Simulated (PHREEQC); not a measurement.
PHREEQC input (ion-association model, phreeqc.dat):

```
SOLUTION 1
  temp 25
  units mol/kgw
  pH 7 charge
  Cl 0.0999
  Na 0.093
END
```

Output:

```
Initial solution 1.

-----------------------------Solution composition------------------------------

	Elements           Molality       Moles

	Cl                9.990e-02   9.990e-02
	Na                9.300e-02   9.300e-02

----------------------------Description of solution----------------------------

                                       pH  =   2.244      Charge balance
                                       pe  =   4.000
    Specific Conductance (µS/cm,  25°C)  = 12233
                        Density (g/cm³)  =   1.00099
                               Volume (L)  =   1.00470
                        Activity of water  =   0.997
                 Ionic strength (mol/kgw)  =   9.990e-02
                       Mass of water (kg)  =   1.000e+00
                 Total alkalinity (eq/kg)  =  -6.900e-03
                       Temperature (°C)  =  25.00
                  Electrical balance (eq)  =   4.568e-14
 Percent error, 100*(Cat-|An|)/(Cat+|An|)  =   0.00
                               Iterations  =  10
                                  Total H  = 1.110193e+02
                                  Total O  = 5.550622e+01

----------------------------Distribution of species----------------------------

                                               Log       Log       Log    mole V
   Species          Molality    Activity  Molality  Activity     Gamma  cm³/mol

   H+              6.900e-03   5.695e-03    -2.161    -2.244    -0.083      0.00
   OH-             2.325e-12   1.771e-12   -11.634   -11.752    -0.118     -3.73
   H2O             5.551e+01   9.966e-01     1.744    -0.001     0.000     18.07
Cl            9.990e-02
   Cl-             9.990e-02   7.659e-02    -1.000    -1.116    -0.115     18.34
H(0)          4.488e-16
   H2              2.244e-16   2.296e-16   -15.649   -15.639     0.010     28.61
Na            9.300e-02
   Na+             9.300e-02   7.302e-02    -1.032    -1.137    -0.105     -1.09
   NaOH            1.264e-23   1.293e-23   -22.898   -22.888     0.010     (0)
O(0)          0.000e+00
   O2              0.000e+00   0.000e+00   -61.115   -61.105     0.010     30.40

------------------------------Saturation indices-------------------------------

  Phase               SI** log IAP   log K(298 K,   1 atm)

  H2(g)           -12.54    -15.64   -3.10  H2
  H2O(g)           -1.50     -0.00    1.50  H2O
  Halite           -3.82     -2.25    1.57  NaCl
  O2(g)           -58.21    -61.11   -2.89  O2

**For a gas, SI = log10(fugacity). Fugacity = pressure * phi / 1 atm.
  For ideal gases, phi = 1.
```

No solid was allowed to form. Rows of some solids may be left out of the saturation table. The pe isn't typed and stays at its default of 4, so the indices of metals, sulfur and redox gases mean little.
